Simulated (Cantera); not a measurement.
A perfectly stirred reactor is fed with C2H4 : O2 : N2 = 0.0034 : 0.0046 : 1 (molar parts), at 975 Torr; it is held at 1448 K, and followed from long to short residence time.

Detailed kinetics in Cantera: GRI-Mech 3.0 (53 species, 325 reactions). GRI-Mech 3.0 was tuned for natural gas; its chemistry of ethylene as a main component is partial and can be far from experiment.

Q: What does this change do: C2H4 0.0034 to 0.0021 parts?

A: 
```csv
quantity,before,after
x(C2H4) at τ = 8.00 s,1.52e-5,5.63e-6
x(O2) at τ = 8.00 s,4.71e-5,3.63e-5
x(O) at τ = 8.00 s,1.76e-9,1.05e-8
x(NO2) at τ = 8.00 s,5.39e-12,4.80e-11
x(H2O) at τ = 8.00 s,0.00300,0.00306
x(C2H4) at τ = 52.0 ms,0.000122,1.19e-5
x(O2) at τ = 52.0 ms,0.000351,9.66e-5
x(O) at τ = 52.0 ms,2.05e-7,3.20e-6
x(NO2) at τ = 52.0 ms,8.92e-11,1.04e-10
x(H2O) at τ = 52.0 ms,0.00302,0.00302
```

Q: What does this change do: N2 1 to 4.5 parts?

A: 
```csv
quantity,before,after
x(C2H4) at τ = 8.00 s,1.52e-5,5.19e-6
x(O2) at τ = 8.00 s,4.71e-5,2.03e-5
x(O) at τ = 8.00 s,1.76e-9,1.66e-9
x(NO2) at τ = 8.00 s,5.39e-12,9.37e-12
x(H2O) at τ = 8.00 s,0.00300,0.000688
x(C2H4) at τ = 52.0 ms,0.000122,3.57e-5
x(O2) at τ = 52.0 ms,0.000351,0.000110
x(O) at τ = 52.0 ms,2.05e-7,2.28e-7
x(NO2) at τ = 52.0 ms,8.92e-11,7.57e-11
x(H2O) at τ = 52.0 ms,0.00302,0.000629
```

Q: What does this change do: temperature 1448 to 1100 K?

A: 
| quantity | before | after |
|---|---|---|
| x(C2H4) at τ = 8.00 s | 1.52e-5 | 0.000310 |
| x(O2) at τ = 8.00 s | 4.71e-5 | 0.000247 |
| x(O) at τ = 8.00 s | 1.76e-9 | 3.39e-9 |
| x(NO2) at τ = 8.00 s | 5.39e-12 | 1.69e-12 |
| x(H2O) at τ = 8.00 s | 0.00300 | 0.00250 |
| x(C2H4) at τ = 52.0 ms | 0.000122 | 0.00149 |
| x(O2) at τ = 52.0 ms | 0.000351 | 0.00211 |
| x(O) at τ = 52.0 ms | 2.05e-7 | 9.79e-8 |
| x(NO2) at τ = 52.0 ms | 8.92e-11 | 1.64e-11 |
| x(H2O) at τ = 52.0 ms | 0.00302 | 0.00158 |
